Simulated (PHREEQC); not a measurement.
KBr is added in steps, without added water, to 1 kg of water holding 0.0015 mol/kgw CdCl2, 0.00013 mol/kgw HCl and 0.0041 mol/kgw NaCl, at 20 °C. Oxygen is held at 0.21 atm. CO2 is held at log p = -1 (atm). The run lets Cd(OH)2, Otavite, CdOHCl, Halite, Nahcolite, Natron precipitate or redissolve, and no other solid.

Base run: PHREEQC, ion-association model, wateq4f.dat. Each further column changes one thing. The table gives CdBr+ (mol/kgw).

```csv
KBr added (mol),base,0.0033 mol/kgw H3BO3 added,diluted 10-fold with water,NaCl left out,no solid may form
0,0,0,0,0,0
0.00175,0.000152,0.000152,2.48e-5,___,0.000152
0.0035,0.000273,0.000273,___,___,0.000273
0.004375,0.000324,0.000324,4.69e-5,0.000386,0.000324
0.006125,0.000412,0.000412,5.67e-5,___,0.000412
0.007875,0.000486,0.000486,6.43e-5,0.000560,0.000486
0.009625,0.000547,0.000547,___,0.000623,0.000547
0.0105,0.000575,0.000575,___,___,0.000575
0.01225,0.000623,0.000623,7.71e-5,0.000698,0.000623
0.014,0.000665,0.000665,8.06e-5,0.000738,0.000665
```

Problem. Some entries are withheld; supply them.

Solution. 
- 0.00175, NaCl left out: 0.000188
- 0.0035, diluted 10-fold with water: 4.08e-5
- 0.0035, NaCl left out: 0.000329
- 0.006125, NaCl left out: 0.000483
- 0.009625, diluted 10-fold with water: 7.02e-5
- 0.0105, diluted 10-fold with water: 7.27e-5
- 0.0105, NaCl left out: 0.000650

 Solids allowed in the column 'NaCl left out': Cd(OH)2, Otavite, CdOHCl.
